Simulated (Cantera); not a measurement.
A perfectly stirred reactor is fed with C₂H₆ : O₂ : N₂ : H₂O = 1 : 5.47 : 20.6 : 2.8 (molar parts), at 200000 Pa; it is adiabatic with a 475 K inlet, and is followed from long to short residence time, starting on the burning branch (τ in s: 0.028, 0.016, 0.009, 0.0051, 0.0029, 0.0017, 0.00095, 0.00054, 0.00031, 0.00018, 0.0001, 5.8e-05).

Detailed kinetics in Cantera: GRI-Mech 3.0 (53 species, 325 reactions).

x: mole fraction; the columns are a selection and need not sum to one.

| τ (s) | T (K) | x C₂H₆ | x O₂ | x H₂O | x H₂O₂ | x CH₂CO | x C₂H₂ | x H₂ |
|---|---|---|---|---|---|---|---|---|
| 0.028 | 1754 | 2.64e-6 | 0.0649 | 0.190 | 2.05e-7 | 4.08e-6 | 6.98e-6 | 0.000175 |
| 0.016 | 1751 | 3.91e-6 | 0.0649 | 0.190 | 2.59e-7 | 5.99e-6 | 8.48e-6 | 0.000247 |
| 0.0090 | 1746 | 5.84e-6 | 0.0651 | 0.189 | 3.28e-7 | 8.71e-6 | 1.01e-5 | 0.000351 |
| 0.0051 | 1739 | 8.69e-6 | 0.0653 | 0.189 | 4.13e-7 | 1.24e-5 | 1.18e-5 | 0.000494 |
| 0.0029 | 1729 | ? | 0.0657 | 0.188 | ? | ? | ? | ? |
| 0.0017 | 1717 | ? | 0.0662 | 0.188 | ? | ? | ? | ? |
| 0.00095 | 1699 | 3.01e-5 | 0.0671 | 0.187 | 7.92e-7 | 3.18e-5 | 1.67e-5 | 0.00126 |
| 0.00054 | 1674 | 4.86e-5 | 0.0685 | 0.186 | 9.87e-7 | 4.37e-5 | 1.86e-5 | 0.00167 |
| 0.00031 | 1637 | 8.49e-5 | 0.0709 | 0.185 | 1.24e-6 | 6.29e-5 | 2.19e-5 | 0.00216 |
| 0.00018 | 1555 | 0.000221 | 0.0773 | 0.182 | 1.74e-6 | 0.000129 | 3.59e-5 | 0.00299 |
| 0.00010 | 475 | 0.0335 | 0.183 | 0.0937 | <1e-12 | <1e-12 | <1e-12 | <1e-12 |
| 5.8e-5 | 475 | 0.0335 | 0.183 | 0.0937 | <1e-12 | <1e-12 | <1e-12 | <1e-12 |

Problem. Fill in the missing entries.

Solution. 
- 0.0029, x C₂H₆: 1.30e-5
- 0.0029, x H₂O₂: 5.16e-7
- 0.0029, x CH₂CO: 1.72e-5
- 0.0029, x C₂H₂: 1.34e-5
- 0.0029, x H₂: 0.000686
- 0.0017, x C₂H₆: 1.92e-5
- 0.0017, x H₂O₂: 6.34e-7
- 0.0017, x CH₂CO: 2.32e-5
- 0.0017, x C₂H₂: 1.49e-5
- 0.0017, x H₂: 0.000925
